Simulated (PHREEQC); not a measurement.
Part of a PHREEQC output (ion-association model, wateq4f.dat) (species under 1e-09 mol/kgw left out):

```
Initial solution 1.

-----------------------------Solution composition------------------------------

	Elements           Molality       Moles

	C(4)              4.000e-05   4.000e-05
	Cd                1.400e-02   1.400e-02
	Cl                2.800e-02   2.800e-02
	Na                1.800e-04   1.800e-04

----------------------------Description of solution----------------------------

                                       pH  =   7.951      Charge balance
                                       pe  =   4.000
                        Activity of water  =   0.999
                 Ionic strength (mol/kgw)  =   2.724e-02
                       Mass of water (kg)  =   1.000e+00
                 Total alkalinity (eq/kg)  =   1.800e-04
                       Total CO2 (mol/kg)  =   4.000e-05
                       Temperature (°C)  =   5.00
                  Electrical balance (eq)  =   4.572e-11
 Percent error, 100*(Cat-|An|)/(Cat+|An|)  =   0.00
                               Iterations  =   6
                                  Total H  = 1.110126e+02
                                  Total O  = 5.550648e+01

----------------------------Distribution of species----------------------------

                                               Log       Log       Log    mole V
   Species          Molality    Activity  Molality  Activity     Gamma  cm³/mol

   OH-             1.939e-07   1.656e-07    -6.712    -6.781    -0.069     (0)
   H+              1.269e-08   1.118e-08    -7.896    -7.951    -0.055      0.00
   H2O             5.551e+01   9.994e-01     1.744    -0.000     0.000     18.02
C(4)          4.000e-05
   HCO3-           3.450e-05   2.982e-05    -4.462    -4.525    -0.063     (0)
   CdHCO3+         4.060e-06   3.488e-06    -5.391    -5.457    -0.066     (0)
   CO2             1.089e-06   1.096e-06    -5.963    -5.960     0.003     (0)
   CdCO3           2.172e-07   2.186e-07    -6.663    -6.660     0.003     (0)
   CO3-2           1.332e-07   7.441e-08    -6.875    -7.128    -0.253     (0)
   NaHCO3          2.582e-09   2.598e-09    -8.588    -8.585     0.003     (0)
Cd            1.400e-02
   Cd+2            6.791e-03   3.699e-03    -2.168    -2.432    -0.264     (0)
   CdCl+           6.677e-03   5.736e-03    -2.175    -2.241    -0.066     (0)
   CdCl2           3.830e-04   3.855e-04    -3.417    -3.414     0.003     (0)
   CdOHCl          1.332e-04   1.341e-04    -3.875    -3.873     0.003     (0)
   CdOH+           6.528e-06   5.608e-06    -5.185    -5.251    -0.066     (0)
   CdHCO3+         4.060e-06   3.488e-06    -5.391    -5.457    -0.066     (0)
   CdCl3-          3.576e-06   3.072e-06    -5.447    -5.513    -0.066     (0)
   Cd2OH+3         5.208e-07   1.327e-07    -6.283    -6.877    -0.594     (0)
   CdCO3           2.172e-07   2.186e-07    -6.663    -6.660     0.003     (0)
   Cd(OH)2         1.311e-07   1.320e-07    -6.882    -6.880     0.003     (0)
Cl            2.800e-02
   Cl-             2.041e-02   1.744e-02    -1.690    -1.758    -0.068     (0)
   CdCl+           6.677e-03   5.736e-03    -2.175    -2.241    -0.066     (0)
   CdCl2           3.830e-04   3.855e-04    -3.417    -3.414     0.003     (0)
   CdOHCl          1.332e-04   1.341e-04    -3.875    -3.873     0.003     (0)
   CdCl3-          3.576e-06   3.072e-06    -5.447    -5.513    -0.066     (0)
Na            1.800e-04
   Na+             1.800e-04   1.549e-04    -3.745    -3.810    -0.065     (0)
   NaHCO3          2.582e-09   2.598e-09    -8.588    -8.585     0.003     (0)

------------------------------Saturation indices-------------------------------

  Phase               SI** log IAP   log K(278 K,   1 atm)

  Cd(gamma)       -24.98    -10.43   14.55  Cd
  Cd(OH)2          -0.18     13.47   13.65  Cd(OH)2
  Cd(OH)2(a)       -1.35     13.47   14.82  Cd(OH)2
  CdCl2            -5.50     -5.95   -0.44  CdCl2
  CdCl2:2.5H2O     -3.92     -5.95   -2.03  CdCl2:2.5H2O
  CdCl2:H2O        -4.33     -5.95   -1.61  CdCl2:H2O
  CdMetal         -24.87    -10.43   14.44  Cd
  CdOHCl           -0.15      3.76    3.91  CdOHCl
  CO2(g)           -4.77     -5.96   -1.19  CO2
  H2(g)           -23.90    -26.96   -3.06  H2
  H2O(g)           -2.06     -0.00    2.06  H2O
  Halite           -7.10     -5.57    1.53  NaCl
  Monteponite      -1.60     13.47   15.07  CdO
  Nahcolite        -7.59     -8.34   -0.74  NaHCO3
  Natron          -12.61    -14.75   -2.14  Na2CO3:10H2O
  O2(g)           -42.66    -45.38   -2.71  O2
  Otavite           2.54     -9.56  -12.10  CdCO3
  Thermonatrite   -15.02    -14.75    0.27  Na2CO3:H2O
  Trona           -23.24    -23.08    0.15  NaHCO3:Na2CO3:2H2O

**For a gas, SI = log10(fugacity). Fugacity = pressure * phi / 1 atm.
  For ideal gases, phi = 1.
```

Question: What share of the Cl does its main species hold, and what mean charge does dissolved Cl carry?

Answer: Cl- holds 73 % of the Cl; over all its species the charge per Cl is -0.49.

No solid was allowed to form. Examples of supersaturated solids here: Otavite. Others may be too. Constants without temperature data keep their 25 °C values here. Rows of some solids may be left out of the saturation table. The pe isn't typed and stays at its default of 4, so the indices of metals, sulfur and redox gases mean little. Solids whose constants lack an enthalpy keep their 25 °C log K in the table.
